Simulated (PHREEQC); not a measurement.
Solution (25 °C): 0.0018 mol/kgw ZnSO4, 0.0019 mol/kgw H3BO3 and 5.7e-05 mol/kgw FeSO4. Closed to the air; pH follows from the charge balance.

Computed with PHREEQC (ion-association model, phreeqc.dat).

### Question
Give the saturation index SI = log(IAP/K) of Zn(OH)2(e) (Zn(OH)2), Melanterite (FeSO4:7H2O), before anything precipitates. Which could form?

### Answer
Zn(OH)2(e) -2.79; Melanterite -5.18. All of them are undersaturated. (pH 5.84.)
